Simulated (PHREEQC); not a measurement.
Predominance of Mn at 25 °C: total Mn 0.001 mol/kgw, Br 0.0073, in an inert sodium salt; pH is set by adding NaOH or an inert acid, and the ionic strength runs from 0.028 to 0.17 mol/kgw over the map. No CO2 enters from the air. The second axis is pe, inside the stability field of water, with full redox equilibrium. Only these solids could form: Pyrochroite, Pyrolusite, Manganite, Hausmannite, Bixbyite.  Each point names the form that holds most of the Mn.

Equilibrium calculation in PHREEQC: ion-association model, wateq4f.dat.

Which form predominates at each of these points? (1) pH 9, pe 9.5 (Eh 0.56 V); (2) pH 11, pe -1 (Eh -0.06 V); (3) pH 2, pe 3.5 (Eh 0.21 V); (4) pH 12, pe -7 (Eh -0.41 V); (5) pH 3, pe 14 (Eh 0.83 V).

(1) Pyrolusite (solid); (2) Hausmannite (solid); (3) Mn+2; (4) Pyrochroite (solid); (5) Mn+2.

Phases and species missing from the database can't appear, and slow reactions may keep a real system off this map.  Bromine and chlorine redox is not in the database.
